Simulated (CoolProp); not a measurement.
A single-stage vapour-compression cycle with the fluid: evaporating at 282.15 K (dew point), condensing at 344.15 K (bubble point), superheat 5 K, subcooling 8 K, compressor efficiency 0.7, no pressure losses. The same conditions are run with several fluids, on thermodynamics alone (safety and materials aside).

Model: reference Helmholtz-energy equation of state of each fluid (1-butene: Lemmon 2005; R123: Younglove 1994; n-perfluoropentane: Gao 2022; R1336mzz(Z): McLinden 2020; R114: Platzer 1990; propyne: Polt 1992), in CoolProp. The equations of Platzer and Polt are older, rougher fits.

Problem. Rank 1-butene, R123, n-perfluoropentane, R1336mzz(Z), R114, propyne by cooling COP, highest first.

Solution. R123 (2.62), propyne (2.58), 1-butene (2.52), R1336mzz(Z) (2.47), R114 (2.38), n-perfluoropentane (1.92)

| fluid | pressure ratio | discharge temperature (K) | refrigerating effect (kJ/kg) | volumetric capacity (kJ/m³) |
|---|---|---|---|---|
| 1-butene | 5.54 | 362.0 | 256 | 1130 |
| R123 | 7.99 | 362.2 | 125 | 399 |
| n-perfluoropentane | 8.34 | 344.2 | 42.5 | 238 |
| R1336mzz(Z) | 8.94 | 346.3 | 112 | 298 |
| R114 | 6.11 | 346.4 | 82.7 | 767 |
| propyne | 5.18 | 386.8 | 361 | 2340 |

The compression ends wet for: n-perfluoropentane.
